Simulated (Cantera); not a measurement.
Cantera run, input and output.

```python
import numpy as np
import cantera as ct

gas = ct.Solution("gri30.yaml")
gas.TPX = 1200, 101325, {'C2H4': 0.0024, 'O2': 0.0043, 'N2': 1}
reactor = ct.IdealGasConstPressureReactor(gas, energy="off", clone=False)
net = ct.ReactorNet([reactor])
net.rtol, net.atol = 1e-08, 1e-18
show = ['C2H4', 'O2', 'H2', 'HO2', 'CH2O']
times = np.geomspace(6e-05, 2, 15)

steps = ct.SolutionArray(gas, extra=["t"])
rows = []
print(f"{'t/s':>10s}{'T/K':>9s}{'P/Pa':>11s}" + "".join(f"{s:>11s}" for s in show))
for t in times:
    while net.time < t:
        t_next = net.step()
        steps.append(gas.state, t=t_next)
    rows.append([np.interp(t, steps.t, y) for y in (steps.T, steps.P, *steps(*show).X.T)])
    print(f"{t:10.3e}{rows[-1][0]:9.1f}{rows[-1][1]:11.4g}" + "".join(f"{x:11.3e}" for x in rows[-1][2:]))
rate = np.gradient(steps.T, steps.t)
print("integrator steps:", len(steps.t))
if steps.T.max() > steps.T[0] + 200:
    print(f"time of steepest temperature rise: {steps.t[rate.argmax()]:.4e} s")
gas.TPX = 1200, 101325, {'C2H4': 0.0024, 'O2': 0.0043, 'N2': 1}
gas.equilibrate("TP")
print(f"equilibrium (TP): T = {gas.T:.1f} K  " + "  ".join(f"{s} {gas[s].X[0]:.3e}" for s in show))
```

It prints:

```
       t/s      T/K       P/Pa       C2H4         O2         H2        HO2       CH2O
 6.000e-05   1200.0  1.013e+05  2.384e-03  4.271e-03  1.877e-09  2.048e-13  2.034e-13
 1.262e-04   1200.0  1.013e+05  2.384e-03  4.271e-03  3.951e-09  1.034e-12  8.620e-13
 2.656e-04   1200.0  1.013e+05  2.384e-03  4.271e-03  8.322e-09  7.852e-12  5.943e-12
 5.589e-04   1200.0  1.013e+05  2.384e-03  4.271e-03  1.778e-08  1.736e-10  1.273e-10
 1.176e-03   1200.0  1.013e+05  2.384e-03  4.271e-03  1.544e-07  6.835e-08  5.049e-08
 2.474e-03   1200.0  1.013e+05  1.572e-03  3.514e-03  4.609e-04  4.547e-06  4.956e-05
 5.206e-03   1200.0  1.013e+05  8.364e-04  2.511e-03  1.024e-03  1.876e-06  2.601e-05
 1.095e-02   1200.0  1.013e+05  4.156e-04  1.733e-03  1.348e-03  8.987e-07  1.194e-05
 2.305e-02   1200.0  1.013e+05  1.659e-04  1.073e-03  1.510e-03  4.284e-07  4.974e-06
 4.850e-02   1200.0  1.013e+05  6.259e-05  6.084e-04  1.540e-03  2.082e-07  2.043e-06
 1.020e-01   1200.0  1.013e+05  2.825e-05  3.265e-04  1.516e-03  1.017e-07  8.391e-07
 2.147e-01   1200.0  1.013e+05  1.563e-05  1.684e-04  1.492e-03  4.770e-08  3.357e-07
 4.518e-01   1200.0  1.013e+05  9.488e-06  8.469e-05  1.486e-03  2.080e-08  1.317e-07
 9.505e-01   1200.0  1.013e+05  5.770e-06  4.183e-05  1.498e-03  8.217e-09  5.095e-08
 2.000e+00   1200.0  1.013e+05  3.430e-06  2.027e-05  1.520e-03  2.867e-09  1.946e-08
integrator steps: 1592
equilibrium (TP): T = 1200.0 K  C2H4 9.711e-20  O2 9.467e-17  H2 2.693e-03  HO2 5.977e-21  CH2O 4.074e-12
```

Detailed kinetics in Cantera: GRI-Mech 3.0 (53 species, 325 reactions). GRI-Mech 3.0 was tuned for natural gas; its chemistry of ethylene as a main component is partial and can be far from experiment.
